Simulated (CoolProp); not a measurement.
A single-stage vapour-compression cycle with R1234ze(E): evaporating at 237.15 K (dew point), condensing at 292.15 K (bubble point), superheat 2 K, subcooling 5 K, compressor efficiency 0.6, no pressure losses. Each further row changes one setting.

Model: reference Helmholtz-energy equation of state, Thol 2016, in CoolProp.

```json
[
 {"case": "as stated", "cooling COP": "2.09", "pressure ratio": "9.14", "discharge temperature (K)": "324.8", "refrigerating effect (kJ/kg)": "142", "volumetric capacity (kJ/m³)": "377"},
 {"case": "evaporating temperature 242.15 K", "cooling COP": "…", "pressure ratio": "7.12", "discharge temperature (K)": "320.8", "refrigerating effect (kJ/kg)": "…", "volumetric capacity (kJ/m³)": "488"},
 {"case": "condensing temperature 287.15 K", "cooling COP": "2.37", "pressure ratio": "…", "discharge temperature (K)": "318.3", "refrigerating effect (kJ/kg)": "148", "volumetric capacity (kJ/m³)": "395"},
 {"case": "subcooling 10 K", "cooling COP": "2.19", "pressure ratio": "9.14", "discharge temperature (K)": "324.8", "refrigerating effect (kJ/kg)": "148", "volumetric capacity (kJ/m³)": "394"},
 {"case": "superheat 12 K", "cooling COP": "…", "pressure ratio": "9.14", "discharge temperature (K)": "336.2", "refrigerating effect (kJ/kg)": "150", "volumetric capacity (kJ/m³)": "381"},
 {"case": "compressor efficiency 0.5", "cooling COP": "…", "pressure ratio": "9.14", "discharge temperature (K)": "338.7", "refrigerating effect (kJ/kg)": "142", "volumetric capacity (kJ/m³)": "377"}
]
```

Question: Some entries are withheld; supply them.

Answer: 
- evaporating temperature 242.15 K, cooling COP: 2.41
- evaporating temperature 242.15 K, refrigerating effect (kJ/kg): 145
- condensing temperature 287.15 K, pressure ratio: 7.78
- superheat 12 K, cooling COP: 2.11
- compressor efficiency 0.5, cooling COP: 1.74
